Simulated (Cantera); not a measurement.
# SiHCl₃ + C₂H₂ + H₂ (silicon carbide growth)

A closed system holds: 1 mol SiHCl₃, 0.12 mol C₂H₂, 830 mol H₂.

Equilibrium computed with Cantera from the NASA thermochemical tables; the gas is ideal and each condensed phase is pure. Candidate condensed phases: C, C₆H₆, C₇H₈, C₈H₁₈, Si, SiC; 109 gas species. Mutual solubility and eutectic melting of coexisting phases are not modelled. The tables' values for SiCl₃ are old estimates. Kinetics and transport are ignored.

**Question.** Map the stable condensed phases over T = 827, 927, 1027, 1127, 1227, 1327, 1427, 1527, 1627, 1727, 1827, 1927 °C and P in Pa = 100, 220, 460, 1000, 2200, 4600, 10000, 22000, 46000, 100000.

**Answer.** 
```
T in °C \ P in Pa
            100    220    460   1000   2200   4600  10000  22000  46000 100000
   1927       A      A      A      A      A      A      A      A      B      C
   1827       A      A      A      A      A      B      B      B      C      C
   1727       A      A      A      B      B      B      C      C      C      C
   1627       B      B      B      B      C      C      C      C      C      C
   1527       B      B      C      C      C      C      C      C      C      C
   1427       C      C      C      C      C      C      C      C      C      C
   1327       C      C      C      C      C      C      C      C      C      C
   1227       C      C      C      C      C      C      C      C      C      C
   1127       C      C      C      C      C      C      C      C      C      C
   1027       C      C      C      C      C      C      C      C      C      C
    927       C      C      C      C      C      C      C      C      C      C
    827       C      C      C      C      C      C      C      C      C      C
```
A: gas only; B: SiC; C: Si + SiC.
